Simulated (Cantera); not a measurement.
Predominance diagram of Fe at 1075 K against the partial pressures of O2 and H2O (log10, bar). Standard-state values (1 bar) from the NASA 1993 polynomials, evaluated with Cantera. Candidates: Fe(α), FeO(s), Fe(OH)2(s), Fe(OH)3(s), Fe2O3(s), Fe3O4(s). Only these pure phases compete in this equilibrium. FeO: taken at fixed stoichiometry.

Question: Which phase is stable at these pairs, and which metal-bearing vapour leads over it? (-24.7, -11.5); (-26.3, -20.7); (-18.3, -4.6); (-7, -4.6); (-8.7, -18.4); (-23.1, -4.6); (-8.7, -2.3)

Answer: 
```json
[
 {"log p(O2)": "-24.7", "log p(H2O)": "-11.5", "phase": "Fe(α)", "chief vapour": "Fe", "log p (bar)": "-12.3"},
 {"log p(O2)": "-26.3", "log p(H2O)": "-20.7", "phase": "Fe(α)", "chief vapour": "Fe", "log p (bar)": "-12.3"},
 {"log p(O2)": "-18.3", "log p(H2O)": "-4.6", "phase": "FeO(s)", "chief vapour": "Fe(OH)2", "log p (bar)": "-11.9"},
 {"log p(O2)": "-7", "log p(H2O)": "-4.6", "phase": "Fe2O3(s)", "chief vapour": "Fe(OH)2", "log p (bar)": "-13.5"},
 {"log p(O2)": "-8.7", "log p(H2O)": "-18.4", "phase": "Fe2O3(s)", "chief vapour": "FeO", "log p (bar)": "-17.7"},
 {"log p(O2)": "-23.1", "log p(H2O)": "-4.6", "phase": "Fe(α)", "chief vapour": "Fe", "log p (bar)": "-12.3"},
 {"log p(O2)": "-8.7", "log p(H2O)": "-2.3", "phase": "Fe2O3(s)", "chief vapour": "Fe(OH)2", "log p (bar)": "-10.8"}
]
```
